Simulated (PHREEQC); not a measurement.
Part of a PHREEQC output (ion-association model, phreeqc.dat) (species under 1e-09 mol/kgw left out):

```
Initial solution 1.

-----------------------------Solution composition------------------------------

	Elements           Molality       Moles

	F                 1.490e-02   1.490e-02
	N(-3)             5.300e-03   5.300e-03

----------------------------Description of solution----------------------------

                                       pH  =   3.422      Charge balance
                                       pe  =   4.000
    Specific Conductance (µS/cm,  83°C)  = 2057
                        Density (g/cm³)  =   0.97007
                               Volume (L)  =   1.03125
                        Activity of water  =   1.000
                 Ionic strength (mol/kgw)  =   5.711e-03
                       Mass of water (kg)  =   1.000e+00
                 Total alkalinity (eq/kg)  =  -9.600e-03
                       Temperature (°C)  =  83.00
                  Electrical balance (eq)  =   5.371e-17
 Percent error, 100*(Cat-|An|)/(Cat+|An|)  =   0.00
                               Iterations  =   8
                                  Total H  = 1.110432e+02
                                  Total O  = 5.550622e+01

----------------------------Distribution of species----------------------------

                                               Log       Log       Log    mole V
   Species          Molality    Activity  Molality  Activity     Gamma  cm³/mol

   H+              4.107e-04   3.786e-04    -3.386    -3.422    -0.035      0.00
   H2O             5.551e+01   9.997e-01     1.744    -0.000     0.000     18.58
F             1.490e-02
   HF              8.980e-03   8.992e-03    -2.047    -2.046     0.001     13.94
   F-              5.501e-03   5.018e-03    -2.260    -2.299    -0.040     -2.79
   HF2-            2.098e-04   1.916e-04    -3.678    -3.718    -0.039     22.25
N(-3)         5.300e-03
   NH4+            5.300e-03   4.824e-03    -2.276    -2.317    -0.041     17.87
   NH3             2.179e-07   2.182e-07    -6.662    -6.661     0.001     24.25

------------------------------Saturation indices-------------------------------

  Phase               SI** log IAP   log K(356 K,   1 atm)

  H2(g)           -15.08    -18.20   -3.13  H2
  H2O(g)           -0.28     -0.00    0.28  H2O
  NH3(g)           -7.48     -6.66    0.82  NH3
  O2(g)           -37.20    -40.30   -3.11  O2

**For a gas, SI = log10(fugacity). Fugacity = pressure * phi / 1 atm.
  For ideal gases, phi = 1.
```

Q: What share of the F does its main species hold, and what mean charge does dissolved F carry?

A: HF holds 60 % of the F; over all its species the charge per F is -0.38.

This is a speciation only: nothing precipitates in the calculation. Complexes and solids missing from the database can't appear. At this temperature some constants are extrapolated from 25 °C, and those without enthalpy data are left unchanged. Rows of some solids may be left out of the saturation table. The pe isn't typed and stays at its default of 4, so the indices of metals, sulfur and redox gases mean little. Solids whose constants lack an enthalpy keep their 25 °C log K in the table.
